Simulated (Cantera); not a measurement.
Source: NASA polynomial tables (part measured, part estimated), evaluated in Cantera. Values are per mole of reaction as written; species without (g) are pure solids or liquids, kept so even where they would boil at 1 bar. VO: taken at fixed stoichiometry.

Problem. Between 300 and 1625 K, where is each reaction favourable under standard conditions?
- 2 OH(g) + 2 VO ⇌ H2O(g) + V2O3

Solution. 
- 2 OH(g) + 2 VO ⇌ H2O(g) + V2O3: ΔG° is -628 kJ at 300 K and -411 kJ at 1625 K; it stays negative (K > 1). ΔH° is -680 kJ and ΔS° -166 J/K at 1625 K.
